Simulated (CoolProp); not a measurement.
The fluid at 293.15 K and 0.228 MPa is compressed adiabatically to 0.782 MPa with isentropic efficiency 0.9. The same conditions are run with several fluids, on thermodynamics alone (safety and materials aside).

Computed with CoolProp (reference Helmholtz-energy equation of state of each fluid (ethylene: Smukala 2000; R1123: Akasaka 2020; C3F8 (R218): Lemmon 2006; CF3OCH3 (HFE-143m): Akasaka 2012; R22: Kamei 1995)).

```tsv
fluid	work (kJ/kg)	final temperature (K)	final density (kg/m³)
ethylene	132	375.4	7.18
R1123	42.2	345.6	23.6
C3F8 (R218)	16.8	320.2	64.6
CF3OCH3 (HFE-143m)	32.2	335.8	32.3
R22	40.4	358.2	24.2
```
